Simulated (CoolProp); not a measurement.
The fluid at 293.15 K and 0.624 MPa is throttled through a valve to 0.146 MPa with no heat exchange. The same conditions are run with several fluids, on thermodynamics alone (safety and materials aside).

Values from CoolProp's reference Helmholtz-energy equation of state of each fluid (R114: Platzer 1990; R1234ze(E): Thol 2016; R245fa: Akasaka 2015; acetone: Lemmon 2006; vinyl chloride: Thol 2022). The equations of Platzer and Polt are older, rougher fits.

```csv
fluid,temperature change (K),final phase,final density (kg/m³)
R114,-6.4,…,…
R1234ze(E),…,"two-phase, vapour fraction 0.212",…
R245fa,+0.1,liquid,…
acetone,+0.2,liquid,…
vinyl chloride,-24.6,…,38.2
```

Q: What belongs in the gaps?

A: 
- R114, final phase: two-phase, vapour fraction 0.049
- R114, final density (kg/m³): 198
- R1234ze(E), temperature change (K): -30.2
- R1234ze(E), final density (kg/m³): 37.1
- R245fa, final density (kg/m³): 1350
- acetone, final density (kg/m³): 790
- vinyl chloride, final phase: two-phase, vapour fraction 0.107
